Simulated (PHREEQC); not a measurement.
A solution holds 0.003 mol/kgw FeCl3, 0.23 mol/kgw MgSO4, 0.011 mol/kgw MnSO4 and 0.0021 mol/kgw Na2SO4, at 25 °C. Closed to the air; pH follows from the charge balance.

Equilibrium calculation in PHREEQC: ion-association model, wateq4f.dat.

**Question.** Give the saturation index SI = log(IAP/K) of Fe(OH)3(a) (Fe(OH)3), Jarosite-Na (NaFe3(SO4)2(OH)6), Epsomite (MgSO4:7H2O), Hematite (Fe2O3), Mirabilite (Na2SO4:10H2O), before anything precipitates. Which could form?

**Answer.** Fe(OH)3(a) +0.56; Jarosite-Na +4.91; Epsomite -1.08; Hematite +14.91; Mirabilite -5.71. Supersaturated: Fe(OH)3(a), Jarosite-Na, Hematite. (pH 3.61.)
